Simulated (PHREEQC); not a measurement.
PHREEQC input (Pitzer model, pitzer.dat):

```
SOLUTION 1
  temp 25
  units mol/kgw
  pH 7 charge
  B 0.01
  S(6) 0.11
  Mg 0.51
  Cl 1.18
  Na 0.38
END
USE solution 1
INCREMENTAL_REACTIONS false
REACTION 1
  H2O -1
  0 9.886 18.011 24.689 30.178 34.689 38.397 41.444
  43.949 46.007 47.699 49.089 50.232 51.172 51.944 52.578 moles
EQUILIBRIUM_PHASES 1
  Bischofite 0 0
  Bloedite 0 0
  Brucite 0 0
  Epsomite 0 0
  Halite 0 0
  Hexahydrite 0 0
  Kieserite 0 0
  Mirabilite 0 0
  Thenardite 0 0
  Borax 0 0
  Boric_acid,s 0 0
  NaBO2:4H2O 0 0
  NaB5O8:5H2O 0 0
  Teepleite 0 0
  MgCl2_4H2O 0 0
SELECTED_OUTPUT 1
  -reset false
  -pH true
  -pe true
  -ionic_strength true
  -water true
  -activities H2O
  -totals B Cl Mg Na S
  -molalities H+ Na+ Mg+2 Cl- SO4-2 B(OH)3 OH- HSO4- B(OH)4- B3O3(OH)4-
    B4O5(OH)4-2 MgB(OH)4+ MgOH+
  -equilibrium_phases Bischofite Bloedite Brucite Epsomite Halite Hexahydrite Kieserite Mirabilite Thenardite Borax
    Boric_acid,s NaBO2:4H2O NaB5O8:5H2O Teepleite MgCl2_4H2O
PRINT
  -reset false
END
```

Selected output (columns that matter, 16 of 16 rows; water left (kg) added in front):

```
water left (kg)	pH	mu	B	Cl	Mg	Na	S	m_H+	la_H2O	Bischofite	Epsomite	Halite	Kieserite	Boric_acid,s
1	5.1813	2.02	0.01	1.18	0.51	0.38	0.11	6.3119e-06	-0.016191	0	0	0	0	0
0.821894	5.0689	2.4577	0.012167	1.4357	0.62052	0.46235	0.13384	7.2839e-06	-0.020424	0	0	0	0	0
0.675514	4.943	2.9903	0.014804	1.7468	0.75498	0.56253	0.16284	8.3783e-06	-0.026014	0	0	0	0	0
0.555203	4.8005	3.6383	0.018011	2.1253	0.91858	0.68443	0.19813	9.5927e-06	-0.033511	0	0	0	0	0
0.456313	4.6372	4.4268	0.021915	2.5859	1.1177	0.83276	0.24106	1.0914e-05	-0.043724	0	0	0	0	0
0.375043	4.4478	5.386	0.026664	3.1463	1.3598	1.0132	0.2933	1.231e-05	-0.057847	0	0	0	0	0
0.30824	4.2261	6.5533	0.032442	3.8282	1.6546	1.2328	0.35687	1.3721e-05	-0.077658	0	0	0	0	0
0.253345	3.9647	7.9733	0.039472	4.6577	2.0131	1.4999	0.43419	1.5043e-05	-0.10579	0	0	0	0	0
0.208215	3.6543	9.7014	0.048027	5.6672	2.4494	1.825	0.5283	1.6104e-05	-0.14622	0	0	0	0	0
0.171138	3.3483	11.304	0.058432	6.396	2.9801	1.7214	0.64276	1.8305e-05	-0.18466	0	0	0.085402	0	0
0.140655	3.0463	12.742	0.071096	6.7705	3.6259	1.0828	0.78206	2.2614e-05	-0.21666	0	0	0.2277	0	0
0.113016	2.6429	13.848	0.088483	7.6795	4.1967	0.60089	0.65739	3.1213e-05	-0.26342	0	0.018069	0.31209	0.017636	0
0.0935342	2.1908	14.354	0.10691	8.9013	4.5706	0.34825	0.29412	5.0939e-05	-0.31388	0	0	0.34743	0.08249	0
0.0762034	1.4903	16.176	0.13123	10.636	5.3218	0.13813	0.072671	9.3735e-05	-0.41957	0	0	0.36947	0.10446	0
0.0509974	1.1577	17.611	0.11286	11.69	5.8359	0.07537	0.028372	0.00010213	-0.50003	0.10383	0	0.37616	0.10855	0.0042442
0.0202698	1.1577	17.611	0.11286	11.69	5.8359	0.07537	0.028372	0.00010213	-0.50003	0.28228	0	0.37847	0.10942	0.0077123
```

Complexes and solids missing from the database can't appear.
